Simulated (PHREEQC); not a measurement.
Part of a PHREEQC output (ion-association model, phreeqc.dat) (species under 1e-09 mol/kgw left out):

```
Initial solution 1.

-----------------------------Solution composition------------------------------

	Elements           Molality       Moles

	Cl                1.600e-01   1.600e-01
	Cu(2)             2.500e-03   2.500e-03
	K                 1.000e-02   1.000e-02
	S(6)              2.500e-03   2.500e-03

----------------------------Description of solution----------------------------

                                       pH  =   0.924      Charge balance
                                       pe  =   4.000
    Specific Conductance (µS/cm,  25°C)  = 52125
                        Density (g/cm³)  =   1.00098
                               Volume (L)  =   1.00563
                        Activity of water  =   0.995
                 Ionic strength (mol/kgw)  =   1.651e-01
                       Mass of water (kg)  =   1.000e+00
                 Total alkalinity (eq/kg)  =  -1.500e-01
                       Temperature (°C)  =  25.00
                           Pressure (atm)  = 10.00
                  Electrical balance (eq)  =  -2.079e-11
 Percent error, 100*(Cat-|An|)/(Cat+|An|)  =  -0.00
                               Iterations  =   8
                                  Total H  = 1.111624e+02
                                  Total O  = 5.551622e+01

----------------------------Distribution of species----------------------------

                                               Log       Log       Log    mole V
   Species          Molality    Activity  Molality  Activity     Gamma  cm³/mol

   H+              1.480e-01   1.191e-01    -0.830    -0.924    -0.094      0.00
   H2O             5.551e+01   9.945e-01     1.744    -0.002     0.000     18.06
Cl            1.600e-01
   Cl-             1.597e-01   1.165e-01    -0.797    -0.934    -0.137     18.43
   CuCl+           3.178e-04   2.329e-04    -3.498    -3.633    -0.135      1.07
   CuCl2           1.397e-05   1.451e-05    -4.855    -4.838     0.017     31.02
   CuCl3-          8.339e-09   6.110e-09    -8.079    -8.214    -0.135     (0)
Cu(2)         2.500e-03
   Cu+2            2.149e-03   7.448e-04    -2.668    -3.128    -0.460    -25.73
   CuCl+           3.178e-04   2.329e-04    -3.498    -3.633    -0.135      1.07
   CuSO4           1.951e-05   2.026e-05    -4.710    -4.693     0.017     13.09
   CuCl2           1.397e-05   1.451e-05    -4.855    -4.838     0.017     31.02
   CuCl3-          8.339e-09   6.110e-09    -8.079    -8.214    -0.135     (0)
K             1.000e-02
   K+              9.991e-03   7.259e-03    -2.000    -2.139    -0.139      9.34
   KSO4-           9.014e-06   6.831e-06    -5.045    -5.165    -0.120     34.44
S(6)          2.500e-03
   HSO4-           2.043e-03   1.542e-03    -2.690    -2.812    -0.122     40.60
   SO4-2           4.285e-04   1.344e-04    -3.368    -3.872    -0.504     15.88
   CuSO4           1.951e-05   2.026e-05    -4.710    -4.693     0.017     13.09
   KSO4-           9.014e-06   6.831e-06    -5.045    -5.165    -0.120     34.44

------------------------------Saturation indices-------------------------------

  Phase               SI** log IAP   log K(298 K,  10 atm)

  H2(g)            -9.90    -13.00   -3.11  H2
  H2O(g)           -1.50     -0.00    1.50  H2O
  O2(g)           -63.49    -66.39   -2.90  O2
  Sylvite          -3.97     -3.07    0.90  KCl

**For a gas, SI = log10(fugacity). Fugacity = pressure * phi / 1 atm.
  For ideal gases, phi = 1.
```

Task: What share of the Cu does its main species hold, and what mean charge does dissolved Cu carry?

Result: Cu+2 holds 86 % of the Cu; over all its species the charge per Cu is 1.85.

Precipitation was switched off in this run. Rows of some solids may be left out of the saturation table. The pe isn't typed and stays at its default of 4, so the indices of metals, sulfur and redox gases mean little.
